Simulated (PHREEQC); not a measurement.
PHREEQC input (ion-association model, phreeqc.dat):

```
SOLUTION 1
  temp 85
  units mol/kgw
  pH 7 charge
  F 0.26498
  Na 0.00038
  Si 0.044
  S(6) 0.06
END
```

Output (species under 1e-08 mol/kgw left out):

```
Initial solution 1.

-----------------------------Solution composition------------------------------

	Elements           Molality       Moles

	F                 2.650e-01   2.650e-01
	Na                3.800e-04   3.800e-04
	S(6)              6.000e-02   6.000e-02
	Si                4.400e-02   4.400e-02

----------------------------Description of solution----------------------------

                                       pH  =   0.974      Charge balance
                                       pe  =   4.000
    Specific Conductance (µS/cm,  85°C)  = 105138
                        Density (g/cm³)  =   0.97622
                               Volume (L)  =   1.03747
                        Activity of water  =   0.995
                 Ionic strength (mol/kgw)  =   1.756e-01
                       Mass of water (kg)  =   1.000e+00
                 Total alkalinity (eq/kg)  =  -3.846e-01
                       Temperature (°C)  =  85.00
                  Electrical balance (eq)  =  -5.185e-12
 Percent error, 100*(Cat-|An|)/(Cat+|An|)  =  -0.00
                               Iterations  =  10
                                  Total H  = 1.112821e+02
                                  Total O  = 5.577676e+01

----------------------------Distribution of species----------------------------

                                               Log       Log       Log    mole V
   Species          Molality    Activity  Molality  Activity     Gamma  cm³/mol

   H+              1.357e-01   1.062e-01    -0.868    -0.974    -0.106      0.00
   H2O             5.551e+01   9.951e-01     1.744    -0.002     0.000     18.60
F             2.650e-01
   HF              4.661e-02   4.854e-02    -1.331    -1.314     0.018     13.97
   SiF6-2          3.636e-02   9.870e-03    -1.439    -2.006    -0.566     44.18
   F-              1.343e-04   9.251e-05    -3.872    -4.034    -0.162     -2.32
   HF2-            2.616e-05   1.894e-05    -4.582    -4.723    -0.140     22.77
   NaF             1.403e-08   1.461e-08    -7.853    -7.835     0.018      8.50
Na            3.800e-04
   Na+             3.778e-04   2.744e-04    -3.423    -3.562    -0.139      0.63
   NaSO4-          2.179e-06   1.590e-06    -5.662    -5.799    -0.137     12.64
   NaF             1.403e-08   1.461e-08    -7.853    -7.835     0.018      8.50
S(6)          6.000e-02
   HSO4-           5.684e-02   4.116e-02    -1.245    -1.386    -0.140     41.80
   SO4-2           3.153e-03   8.421e-04    -2.501    -3.075    -0.573     17.15
   NaSO4-          2.179e-06   1.590e-06    -5.662    -5.799    -0.137     12.64
Si            4.400e-02
   SiF6-2          3.636e-02   9.870e-03    -1.439    -2.006    -0.566     44.18
   H4SiO4          7.637e-03   7.952e-03    -2.117    -2.100     0.018     49.23

------------------------------Saturation indices-------------------------------

  Phase               SI** log IAP   log K(358 K,   1 atm)

  Chalcedony        0.88     -2.10   -2.97  SiO2
  H2(g)           -10.19    -13.31   -3.12  H2
  H2O(g)           -0.25     -0.00    0.25  H2O
  O2(g)           -46.53    -49.64   -3.11  O2
  Quartz            1.15     -2.10   -3.24  SiO2
  SiO2(a)           0.21     -2.10   -2.30  SiO2

**For a gas, SI = log10(fugacity). Fugacity = pressure * phi / 1 atm.
  For ideal gases, phi = 1.
```

This is a speciation only: nothing precipitates in the calculation. The solution is supersaturated, for example in SiO2(a), Quartz (slow to form), so a real one may precipitate; this is no full list. Away from 25 °C the constants follow the database's enthalpies or fits; those with neither stay at their 25 °C values. SiF6-2 is the database's only silicon fluoride. Rows of some solids may be left out of the saturation table. The pe isn't typed and stays at its default of 4, so the indices of metals, sulfur and redox gases mean little. The printed conductance leaves out ions that have no diffusion coefficient in the database. Solids whose constants lack an enthalpy keep their 25 °C log K in the table.
